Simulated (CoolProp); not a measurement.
The fluid at 298.15 K and 7.37 MPa (liquid) is heated at constant pressure to 401.2 K. The same conditions are run with several fluids, on thermodynamics alone (safety and materials aside).

Values from CoolProp's reference Helmholtz-energy equation of state of each fluid (1-butene: Lemmon 2005; acetone: Lemmon 2006; n-nonane: Lemmon 2006; toluene: Lemmon 2006; R21: Platzer 1990). The equations of Platzer and Polt are older, rougher fits.

Q: Rank 1-butene, acetone, n-nonane, toluene, R21 by heat (kJ/kg), highest first.

A: 1-butene (263), n-nonane (247), acetone (234), toluene (192), R21 (113)

```tsv
fluid	final density (kg/m³)
1-butene	455
acetone	671
n-nonane	641
toluene	772
R21	1110
```
